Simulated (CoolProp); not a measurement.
A single-stage vapour-compression cycle with the fluid: evaporating at 288.15 K (dew point), condensing at 330.15 K (bubble point), superheat 5 K, subcooling 5 K, compressor efficiency 0.8, no pressure losses. The same conditions are run with several fluids, on thermodynamics alone (safety and materials aside).

The numbers come from the reference Helmholtz-energy equation of state of each fluid (R507A: Lemmon 2003; diethyl ether: Thol 2014; R236FA: Pan 2012; tetrahydrofuran: Fiedler 2023; R123: Younglove 1994; sulfur dioxide: Gao 2016) in CoolProp. Blends and air are pseudo-pure fits.

```
fluid            cooling COP  pressure ratio  discharge temperature (K)  refrigerating effect (kJ/kg)  volumetric capacity (kJ/m³)
---------------  -----------  --------------  -------------------------  ----------------------------  ---------------------------
R507A                   3.78            2.83                      343.5                          94.1                         4640
diethyl ether           4.81            4.41                      333.9                           295                          443
R236FA                  4.49            3.67                      331.3                           108                         1390
tetrahydrofuran         5.04            5.49                      360.5                           393                          160
R123                    4.85            4.22                      339.6                           141                          564
sulfur dioxide          4.75            3.68                      401.5                           318                         2440
```
